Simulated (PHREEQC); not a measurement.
PHREEQC input (ion-association model, wateq4f.dat):

```
SOLUTION 1
  temp 25
  units mol/kgw
  pH 7 charge
  S(6) 0.3947
  Cl 0.22
  Na 0.22
  Mn(2) 0.0047
END
```

Output (species under 1e-10 mol/kgw left out):

```
Initial solution 1.

-----------------------------Solution composition------------------------------

	Elements           Molality       Moles

	Cl                2.200e-01   2.200e-01
	Mn(2)             4.700e-03   4.700e-03
	Na                2.200e-01   2.200e-01
	S(6)              3.947e-01   3.947e-01

----------------------------Description of solution----------------------------

                                       pH  =   0.486      Charge balance
                                       pe  =   4.000
                        Activity of water  =   0.979
                 Ionic strength (mol/kgw)  =   6.950e-01
                       Mass of water (kg)  =   1.000e+00
                 Total alkalinity (eq/kg)  =  -7.800e-01
                       Temperature (°C)  =  25.00
                  Electrical balance (eq)  =   8.053e-12
 Percent error, 100*(Cat-|An|)/(Cat+|An|)  =   0.00
                               Iterations  =  10
                                  Total H  = 1.117924e+02
                                  Total O  = 5.708502e+01

----------------------------Distribution of species----------------------------

                                               Log       Log       Log    mole V
   Species          Molality    Activity  Molality  Activity     Gamma  cm³/mol

   H+              4.332e-01   3.265e-01    -0.363    -0.486    -0.123      0.00
   H2O             5.551e+01   9.785e-01     1.744    -0.009     0.000     18.07
Cl            2.200e-01
   Cl-             2.193e-01   1.363e-01    -0.659    -0.866    -0.207     (0)
   MnCl+           6.224e-04   4.118e-04    -3.206    -3.385    -0.179     (0)
   MnCl2           2.087e-05   2.449e-05    -4.680    -4.611     0.069     (0)
   MnCl3-          1.390e-06   9.194e-07    -5.857    -6.037    -0.179     (0)
Mn(2)         4.700e-03
   Mn+2            3.263e-03   7.417e-04    -2.486    -3.130    -0.643     (0)
   MnSO4           7.919e-04   9.293e-04    -3.101    -3.032     0.069     (0)
   MnCl+           6.224e-04   4.118e-04    -3.206    -3.385    -0.179     (0)
   MnCl2           2.087e-05   2.449e-05    -4.680    -4.611     0.069     (0)
   MnCl3-          1.390e-06   9.194e-07    -5.857    -6.037    -0.179     (0)
Na            2.200e-01
   Na+             2.121e-01   1.499e-01    -0.673    -0.824    -0.151     (0)
   NaSO4-          7.858e-03   5.294e-03    -2.105    -2.276    -0.172     (0)
S(6)          3.947e-01
   HSO4-           3.468e-01   2.237e-01    -0.460    -0.650    -0.190     (0)
   SO4-2           3.922e-02   7.046e-03    -1.406    -2.152    -0.746     (0)
   NaSO4-          7.858e-03   5.294e-03    -2.105    -2.276    -0.172     (0)
   MnSO4           7.919e-04   9.293e-04    -3.101    -3.032     0.069     (0)

------------------------------Saturation indices-------------------------------

  Phase               SI** log IAP   log K(298 K,   1 atm)

  Birnessite      -36.81      6.80   43.60  MnO2
  H2(g)            -8.97    -12.12   -3.15  H2
  H2O(g)           -1.52     -0.01    1.51  H2O
  Halite           -3.27     -1.69    1.58  NaCl
  Hausmannite     -58.57      2.46   61.03  Mn3O4
  Manganite       -23.03      2.31   25.34  MnOOH
  Mirabilite       -2.78     -3.89   -1.11  Na2SO4:10H2O
  MnCl2:4H2O       -7.61     -4.90    2.71  MnCl2:4H2O
  MnSO4            -7.95     -5.28    2.67  MnSO4
  Nsutite         -35.77      6.80   42.56  MnO2
  O2(g)           -65.26    -68.15   -2.89  O2
  Pyrochroite     -17.38     -2.18   15.20  Mn(OH)2
  Pyrolusite      -34.58      6.80   41.38  MnO2
  Thenardite       -3.62     -3.80   -0.18  Na2SO4

**For a gas, SI = log10(fugacity). Fugacity = pressure * phi / 1 atm.
  For ideal gases, phi = 1.
```

This is a speciation only: nothing precipitates in the calculation. Complexes and solids missing from the database can't appear. Rows of some solids may be left out of the saturation table. The pe isn't typed and stays at its default of 4, so the indices of metals, sulfur and redox gases mean little.
